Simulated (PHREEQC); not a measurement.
Buffer

Dissolve 0.125 mol NaH2PO4, 2.1e-05 mol Na2CO3 and 0.00047 mol NaCl per kg of water at 30 °C. Closed to the air; pH follows from the charge balance.

Equilibrium calculation in PHREEQC: ion-association model, wateq4f.dat.

The pH comes out as 4.47, the ionic strength is 0.126 mol/kgw and the total alkalinity is 0.0420 meq/kg.

```csv
species,molality,activity,log γ
Na+,0.126,0.0963,-0.115
H2PO4-,0.124,0.0958,-0.112
HPO4-2,0.000526,0.000182,-0.461
H3PO4,0.000488,0.000502,0.013
Cl-,0.000470,0.000350,-0.128
NaHPO4-,4.42e-5,3.42e-5,-0.112
H+,4.12e-5,3.36e-5,-0.089
CO2,2.06e-5,2.12e-5,0.013
HCO3-,3.82e-7,2.95e-7,-0.112
NaHCO3,1.55e-8,1.60e-8,0.013
```

Precipitation was switched off in this run. Complexes and solids missing from the database can't appear. H3PO4, which wateq4f.dat lacks, is added to it with the constant of phreeqc.dat.
